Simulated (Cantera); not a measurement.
Input (Python, Cantera) and output of one run.

```python
import numpy as np
import cantera as ct

gas_names = """
    C CCL CCL2 CCL3 CCL4 CH CHCL CHCL3 CH2 CH2CL2 CH3 CH3CL CH4 C2 C2CL2 C2CL4 C2CL6 C2H C2HCL
    C2H2,acetylene C2H2,vinylidene C2H3,vinyl C2H4 C2H5 C2H6 C3 C3H3,propargyl C3H4,allene C3H4,propyne
    C3H4,cyclo- C3H5,allyl C3H6,propylene C3H6,cyclo- C3H7,n-propyl C3H7,i-propyl C3H8 C4 C4H2
    C4H4,1,3-cyclo- C4H6,butadiene C4H6,2-butyne C4H6,cyclo- C4H8,1-butene C4H8,cis2-buten
    C4H8,tr2-butene C4H8,isobutene C4H8,cyclo- C4H9,n-butyl C4H9,i-butyl C4H9,s-butyl C4H9,t-butyl
    C4H10,isobutane C4H10,n-butane C5 C5H6,1,3cyclo- C5H8,cyclo- C5H10,1-pentene C5H10,cyclo-
    C5H11,pentyl C5H11,t-pentyl C5H12,n-pentane C5H12,i-pentane CH3C(CH3)2CH3 C6H2 C6H5,phenyl C6H6
    C6H10,cyclo- C6H12,1-hexene C6H12,cyclo- C6H13,n-hexyl C7H7,benzyl C7H8 C7H14,1-heptene
    C7H15,n-heptyl C7H16,n-heptane C8H8,styrene C8H10,ethylbenz C8H16,1-octene C8H17,n-octyl
    C8H18,isooctane C8H18,n-octane C9H19,n-nonyl C10H8,naphthale C10H21,n-decyl C12H9,o-bipheny
    C12H10,bipheny CL CL2 H HCL H2 Si SiC SiC2 SiC4H12 SiCL SiCL2 SiCL3 SiCL4 SiH SiHCL3 SiH2 SiH2CL2
    SiH3 SiH3CL SiH4 Si2 Si2C Si3
""".split()
cond_names = """
    C(gr) C6H6(L) C7H8(L) C8H18(L),n-octa Si(cr) Si(L) SiC(b)
""".split()


def load(file, names, dense=False):
    # The tables refer to 1 bar. Condensed volumes are neglected.
    table = {s.name: s for s in ct.Species.list_from_file(file)}
    out = []
    for n in names:
        d = dict(table[n].input_data)
        d["thermo"] = dict(d["thermo"], **{"reference-pressure": 1e5})
        if dense:
            d["equation-of-state"] = {"model": "constant-volume", "density": "1e6 g/cm^3"}
        out.append(ct.Species.from_dict(d))
    return out


gas = ct.Solution(thermo="ideal-gas", species=load("nasa_gas.yaml", gas_names))
cond = {s.name: ct.Solution(thermo="fixed-stoichiometry", species=[s], name=s.name)
        for s in load("nasa_condensed.yaml", cond_names, dense=True)}
atoms = {
    'SiCl4': {'Si': 1, 'CL': 4},
    'C3H8': {'C': 3, 'H': 8},
    'H2': {'H': 2},
}
top_T = {'C(gr)': 4500, 'SiC(b)': 3050}  # K; cautious upper limits of use, not melting points


def equilibrate(T, P, feed):
    n = {}
    for name, mol in feed.items():
        for a, k in atoms[name].items():
            n[a] = n.get(a, 0.0) + k * mol
    gas.TPX = T, P, n
    mass = sum(n.values()) * gas.mean_molecular_weight
    gas.equilibrate("TP")
    valid = [c for c in cond.values() if c.min_temp <= T <= top_T.get(c.name, c.max_temp)]
    mix = ct.Mixture([(gas, mass / gas.mean_molecular_weight)] + [(c, 0.0) for c in valid])
    mix.T, mix.P = T, P
    mix.equilibrate("TP", solver="vcs", rtol=1e-11, max_steps=5000)
    return mix


results = []
feed = {'SiCl4': 1, 'C3H8': 0.099, 'H2': 330}  # mol
P = 67000  # Pa
for T in [1298, 1398, 1498, 1598, 1698, 1798, 1898, 1998, 2098, 2198, 2298, 2398, 2498]:
    mix = equilibrate(T, P, feed)
    results.append((T, P, feed, dict(zip(mix.species_names, mix.species_moles))))

top = {s: max(r[3][s] / sum(r[3][g] for g in gas_names) for r in results) for s in gas_names}
cols = sorted((s for s in top if top[s] > 1e-06), key=lambda s: -top[s])[:7]
seen = [c for c in cond_names if any(r[3].get(c, 0) > 1e-12 for r in results)]
print("log10 of partial pressures in bar; condensed amounts in mol")
print(f"{'T/K':>10s}" + "".join(f"{s[:9]:>10s}" for s in cols + seen))
for T, P, feed, n in results:
    ng = sum(n[g] for g in gas_names)
    print(f"{T:10.4g}" + "".join(f"{np.log10(max(n[s] / ng * P / 1e5, 1e-99)):10.3f}" for s in cols)
          + "".join(f"{n.get(c, 0):10.4g}" for c in seen))
```

Result:

```
log10 of partial pressures in bar; condensed amounts in mol
       T/K        H2         H       HCL        Si     SiCL2       SiH      SiH2    Si(cr)     Si(L)    SiC(b)
      1298    -0.179    -6.059    -2.137   -10.391    -3.670    -9.557    -7.310    0.5403         0    0.2919
      1398    -0.179    -5.414    -2.128    -9.108    -3.607    -8.496    -6.616    0.5625         0    0.2925
      1498    -0.179    -4.854    -2.126    -7.998    -3.568    -7.578    -6.015    0.5624         0    0.2929
      1598    -0.179    -4.363    -2.127    -7.029    -3.539    -6.777    -5.489     0.556         0    0.2933
      1698    -0.179    -3.929    -2.128    -6.183    -3.522    -6.080    -5.034         0    0.5482    0.2935
      1798    -0.179    -3.543    -2.124    -5.511    -3.577    -5.541    -4.709         0    0.5598    0.2929
      1898    -0.179    -3.197    -2.121    -4.911    -3.629    -5.060    -4.419         0    0.5575    0.2919
      1998    -0.180    -2.885    -2.119    -4.371    -3.677    -4.628    -4.159         0      0.53    0.2897
      2098    -0.181    -2.602    -2.118    -3.884    -3.724    -4.238    -3.924         0    0.4506    0.2827
      2198    -0.183    -2.346    -2.119    -3.442    -3.769    -3.885    -3.712         0    0.2627    0.2603
      2298    -0.185    -2.111    -2.119    -3.102    -3.872    -3.628    -3.584         0         0    0.1762
      2398    -0.189    -1.897    -2.117    -2.947    -4.117    -3.549    -3.623         0         0         0
      2498    -0.194    -1.700    -2.118    -2.882    -4.425    -3.556    -3.739         0         0         0
```

Equilibrium computed with Cantera from the NASA thermochemical tables; the gas is ideal and each condensed phase is pure. Mutual solubility and eutectic melting of coexisting phases are not modelled. The tables' values for SiCl, SiCl3 are old estimates; treat these amounts as uncertain. Gases not in the tables: Si2H6 and higher silanes.
